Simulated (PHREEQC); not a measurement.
0.023 g of hydrous ferric oxide (600 m²/g; 0.2 weak and 0.005 strong sites per Fe, Dzombak-Morel constants, diffuse double layer) in 1 kg of water with 0.1 mol/kgw of an inert sodium salt and 0.0078 mmol/kgw CdCl2, at 25 °C; the pH is set by adding NaOH or the inert anion's acid. Oxygen is held at 0.21 atm. No CO2 enters from the air. Precipitation was switched off in this run.

The series has 17 steps of pH, from 3 to 9.

All values are PHREEQC results (ion-association model, wateq4f.dat), not measurements.

Near which pH is half of the Cd sorbed, and on which side is more sorbed?

Near pH 7.9, with more sorbed at higher pH.

At which pH does the surface charge pass through zero?

Near pH 8.4.

The oxide is taken as insoluble; below pH 4 it would dissolve.
